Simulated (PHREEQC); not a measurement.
PHREEQC input (Pitzer model, pitzer.dat):

```
SOLUTION 1
  temp 25
  units mol/kgw
  pH 7 charge
  Cl 5.2
  Na 5.2
END
```

Output (species under 1e-08 mol/kgw left out):

```
Initial solution 1.

-----------------------------Solution composition------------------------------

	Elements           Molality       Moles

	Cl                5.200e+00   5.200e+00
	Na                5.200e+00   5.200e+00

----------------------------Description of solution----------------------------

                                       pH  =   6.471      Charge balance
                                       pe  =   4.000
    Specific Conductance (µS/cm,  25°C)  = 233035
                        Density (g/cm³)  =   1.17218
                               Volume (L)  =   1.11237
                        Activity of water  =   0.797
                 Ionic strength (mol/kgw)  =   5.200e+00
                       Mass of water (kg)  =   1.000e+00
                 Total alkalinity (eq/kg)  =   2.433e-15
                       Temperature (°C)  =  25.00
                  Electrical balance (eq)  =  -1.839e-11
 Percent error, 100*(Cat-|An|)/(Cat+|An|)  =  -0.00
                               Iterations  =   7
                         Gamma iterations  =   4
                      Osmotic coefficient  =   1.20793
                         Density of water  =   0.99704
                                  Total H  = 1.110124e+02
                                  Total O  = 5.550622e+01

----------------------------Distribution of species----------------------------

                                                    MacInnes  MacInnes
                                MacInnes       Log       Log       Log    mole V
   Species          Molality    Activity  Molality  Activity     Gamma  cm³/mol

   OH-             6.668e-08   2.386e-08    -7.176    -7.622    -0.446      3.68
   H+              6.668e-08   3.383e-07    -7.176    -6.471     0.705      0.00
   H2O             5.551e+01   7.975e-01     1.744    -0.098     0.000     18.07
Cl            5.200e+00
   Cl-             5.200e+00   3.101e+00     0.716     0.491    -0.225     19.97
Na            5.200e+00
   Na+             5.200e+00   7.000e+00     0.716     0.845     0.129      1.07

------------------------------Saturation indices-------------------------------

  Phase               SI** log IAP   log K(298 K,   1 atm)

  H2O(g)           -1.60     -0.10    1.50  H2O
  Halite           -0.25      1.34    1.58  NaCl

**For a gas, SI = log10(fugacity). Fugacity = pressure * phi / 1 atm.
  For ideal gases, phi = 1.
```

This is a speciation only: nothing precipitates in the calculation. Complexes and solids missing from the database can't appear. Rows of some solids may be left out of the saturation table. The pe isn't typed and stays at its default of 4, so the indices of metals, sulfur and redox gases mean little.
